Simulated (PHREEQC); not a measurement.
PHREEQC input (ion-association model, phreeqc.dat):

```
SOLUTION 1
  temp 20
  units mmol/kgw
  pH 7 charge
  K 15.8
  Si 0.0016
  P 14
END
```

Output (species under 1e-10 mol/kgw left out):

```
Initial solution 1.

-----------------------------Solution composition------------------------------

	Elements           Molality       Moles

	K                 1.580e-02   1.580e-02
	P                 1.400e-02   1.400e-02
	Si                1.600e-06   1.600e-06

----------------------------Description of solution----------------------------

                                       pH  =   6.215      Charge balance
                                       pe  =   4.000
    Specific Conductance (µS/cm,  20°C)  = 1394
                        Density (g/cm³)  =   0.99961
                               Volume (L)  =   1.00236
                        Activity of water  =   0.999
                 Ionic strength (mol/kgw)  =   1.754e-02
                       Mass of water (kg)  =   1.000e+00
                 Total alkalinity (eq/kg)  =   1.800e-03
                       Temperature (°C)  =  20.00
                  Electrical balance (eq)  =  -1.989e-14
 Percent error, 100*(Cat-|An|)/(Cat+|An|)  =  -0.00
                               Iterations  =   7
                                  Total H  = 1.110386e+02
                                  Total O  = 5.556222e+01

----------------------------Distribution of species----------------------------

                                               Log       Log       Log    mole V
   Species          Molality    Activity  Molality  Activity     Gamma  cm³/mol

   H+              6.811e-07   6.096e-07    -6.167    -6.215    -0.048      0.00
   OH-             1.283e-08   1.122e-08    -7.892    -7.950    -0.058     -4.22
   H2O             5.551e+01   9.995e-01     1.744    -0.000     0.000     18.05
K             1.580e-02
   K+              1.577e-02   1.380e-02    -1.802    -1.860    -0.058      8.92
   KHPO4-          3.249e-05   2.867e-05    -4.488    -4.543    -0.054     38.60
P             1.400e-02
   H2PO4-          1.220e-02   1.076e-02    -1.914    -1.968    -0.054     33.43
   HPO4-2          1.769e-03   1.066e-03    -2.752    -2.972    -0.220      7.22
   KHPO4-          3.249e-05   2.867e-05    -4.488    -4.543    -0.054     38.60
   H3PO4           9.056e-07   9.093e-07    -6.043    -6.041     0.002     47.12
   PO4-3           2.323e-09   7.120e-10    -8.634    -9.148    -0.514    -22.01
Si            1.600e-06
   H4SiO4          1.600e-06   1.606e-06    -5.796    -5.794     0.002     52.53
   H3SiO4-         3.702e-10   3.246e-10    -9.432    -9.489    -0.057     27.93

------------------------------Saturation indices-------------------------------

  Phase               SI** log IAP   log K(293 K,   1 atm)

  Chalcedony       -2.18     -5.79   -3.61  SiO2
  H2(g)           -20.47    -23.56   -3.09  H2
  H2O(g)           -1.63     -0.00    1.63  H2O
  O2(g)           -44.05    -46.91   -2.85  O2
  Quartz           -1.74     -5.79   -4.06  SiO2
  SiO2(a)          -3.04     -5.79   -2.75  SiO2

**For a gas, SI = log10(fugacity). Fugacity = pressure * phi / 1 atm.
  For ideal gases, phi = 1.
```

Precipitation was switched off in this run. Species that the database lacks are ignored. Rows of some solids may be left out of the saturation table. The pe isn't typed and stays at its default of 4, so the indices of metals, sulfur and redox gases mean little.
